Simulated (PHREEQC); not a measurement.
PHREEQC input (ion-association model, phreeqc.dat):

```
SOLUTION 1
  temp 15
  units mol/kgw
  pH 7 charge
  Cl 4e-05
  Na 4e-05
END
```

Output (species under 1e-10 mol/kgw left out):

```
Initial solution 1.

-----------------------------Solution composition------------------------------

	Elements           Molality       Moles

	Cl                4.000e-05   4.000e-05
	Na                4.000e-05   4.000e-05

----------------------------Description of solution----------------------------

                                       pH  =   7.172      Charge balance
                                       pe  =   4.000
    Specific Conductance (µS/cm,  15°C)  = 3
                        Density (g/cm³)  =   0.99910
                               Volume (L)  =   1.00090
                        Activity of water  =   1.000
                 Ionic strength (mol/kgw)  =   4.007e-05
                       Mass of water (kg)  =   1.000e+00
                 Total alkalinity (eq/kg)  =   2.946e-18
                       Temperature (°C)  =  15.00
                  Electrical balance (eq)  =  -3.029e-18
 Percent error, 100*(Cat-|An|)/(Cat+|An|)  =  -0.00
                               Iterations  =   3
                                  Total H  = 1.110124e+02
                                  Total O  = 5.550622e+01

----------------------------Distribution of species----------------------------

                                               Log       Log       Log    mole V
   Species          Molality    Activity  Molality  Activity     Gamma  cm³/mol

   OH-             6.784e-08   6.735e-08    -7.169    -7.172    -0.003     -4.65
   H+              6.784e-08   6.736e-08    -7.169    -7.172    -0.003      0.00
   H2O             5.551e+01   1.000e+00     1.744    -0.000     0.000     18.03
Cl            4.000e-05
   Cl-             4.000e-05   3.971e-05    -4.398    -4.401    -0.003     17.65
Na            4.000e-05
   Na+             4.000e-05   3.971e-05    -4.398    -4.401    -0.003     -2.13

------------------------------Saturation indices-------------------------------

  Phase               SI** log IAP   log K(288 K,   1 atm)

  H2(g)           -22.38    -25.45   -3.07  H2
  H2O(g)           -1.77     -0.00    1.77  H2O
  Halite          -10.36     -8.80    1.56  NaCl
  O2(g)           -42.01    -44.82   -2.81  O2

**For a gas, SI = log10(fugacity). Fugacity = pressure * phi / 1 atm.
  For ideal gases, phi = 1.
```

This is a speciation only: nothing precipitates in the calculation. Rows of some solids may be left out of the saturation table. The pe isn't typed and stays at its default of 4, so the indices of metals, sulfur and redox gases mean little. Solids whose constants lack an enthalpy keep their 25 °C log K in the table.
